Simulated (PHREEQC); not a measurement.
PHREEQC input (ion-association model, wateq4f.dat):

```
SOLUTION 1
  temp 25
  units mol/kgw
  pH 7 charge
  N(5) 0.032
  Cu(2) 0.016
  B 7.7e-05
END
```

Output (species under 1e-12 mol/kgw left out):

```
Initial solution 1.

-----------------------------Solution composition------------------------------

	Elements           Molality       Moles

	B                 7.700e-05   7.700e-05
	Cu(2)             1.600e-02   1.600e-02
	N(5)              3.200e-02   3.200e-02

----------------------------Description of solution----------------------------

                                       pH  =   4.640      Charge balance
                                       pe  =   4.000
                        Activity of water  =   0.999
                 Ionic strength (mol/kgw)  =   4.798e-02
                       Mass of water (kg)  =   1.000e+00
                 Total alkalinity (eq/kg)  =   8.074e-11
                       Temperature (°C)  =  25.00
                  Electrical balance (eq)  =   1.414e-10
 Percent error, 100*(Cat-|An|)/(Cat+|An|)  =   0.00
                               Iterations  =   8
                                  Total H  = 1.110127e+02
                                  Total O  = 5.560247e+01

----------------------------Distribution of species----------------------------

                                               Log       Log       Log    mole V
   Species          Molality    Activity  Molality  Activity     Gamma  cm³/mol

   H+              2.675e-05   2.288e-05    -4.573    -4.640    -0.068      0.00
   OH-             5.368e-10   4.371e-10    -9.270    -9.359    -0.089     (0)
   H2O             5.551e+01   9.992e-01     1.744    -0.000     0.000     18.07
B             7.700e-05
   H3BO3           7.700e-05   7.785e-05    -4.114    -4.109     0.005     (0)
   H2BO3-          2.435e-09   1.958e-09    -8.614    -8.708    -0.095     (0)
Cu(2)         1.600e-02
   Cu+2            1.597e-02   7.785e-03    -1.797    -2.109    -0.312     (0)
   Cu2(OH)2+2      1.099e-05   5.056e-06    -4.959    -5.296    -0.337     (0)
   CuOH+           4.151e-06   3.399e-06    -5.382    -5.469    -0.087     (0)
   Cu(OH)2         3.067e-07   3.101e-07    -6.513    -6.508     0.005     (0)
N(5)          3.200e-02
   NO3-            3.200e-02   2.590e-02    -1.495    -1.587    -0.092     (0)

------------------------------Saturation indices-------------------------------

  Phase               SI** log IAP   log K(298 K,   1 atm)

  Cu(OH)2          -1.47      7.17    8.64  Cu(OH)2
  Cu2(OH)3NO3      -1.12      8.12    9.24  Cu2(OH)3NO3
  H2(g)           -17.28    -20.43   -3.15  H2
  H2O(g)           -1.51     -0.00    1.51  H2O
  O2(g)           -48.63    -51.52   -2.89  O2
  Tenorite         -0.45      7.17    7.62  CuO

**For a gas, SI = log10(fugacity). Fugacity = pressure * phi / 1 atm.
  For ideal gases, phi = 1.
```

Precipitation was switched off in this run. Rows of some solids may be left out of the saturation table. The pe isn't typed and stays at its default of 4, so the indices of metals, sulfur and redox gases mean little.
